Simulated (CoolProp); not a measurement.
Isopentane at 298.15 K and 0.0544 MPa is throttled through a valve to 0.0362 MPa with no heat exchange. Each further row changes one setting.

Computed with CoolProp (reference Helmholtz-energy equation of state, Lemmon 2006). It is a short technical equation, of lower accuracy than the large ones.

```tsv
case	temperature change (K)	final density (kg/m³)
as stated	[?]	[?]
outlet pressure 0.0109 MPa	[?]	[?]
outlet pressure 0.0471 MPa	[?]	[?]
```

Task: What belongs in the gaps?

Result: 
- as stated, temperature change (K): -0.6
- as stated, final density (kg/m³): 1.07
- outlet pressure 0.0109 MPa, temperature change (K): -1.4
- outlet pressure 0.0109 MPa, final density (kg/m³): 0.320
- outlet pressure 0.0471 MPa, temperature change (K): -0.2
- outlet pressure 0.0471 MPa, final density (kg/m³): 1.40
